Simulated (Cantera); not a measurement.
A freely propagating, adiabatic, planar premixed flame of C₂H₆ : O₂ : N₂ = 0.77 : 3.72 : 14 (molar parts), unburnt at 398 K and 101000 Pa; mixture-averaged transport, grid criteria slope 0.08 and curve 0.16, no radiation.

Detailed kinetics in Cantera: GRI-Mech 3.0 (53 species, 325 reactions). Burning velocities carry a grid error of a few per cent, more on coarse grids.

### Question
Predict: laminar burning velocity; thermal thickness; peak x(H₂O₂); peak x(H₂); peak x(C₂H₄).

### Answer
| Property | Value |
|---|---|
| laminar burning velocity | 43.6 cm/s |
| thermal thickness | 0.439 mm |
| peak x(H₂O₂) | 0.000159 |
| peak x(H₂) | 0.00804 |
| peak x(C₂H₄) | 0.00395 |
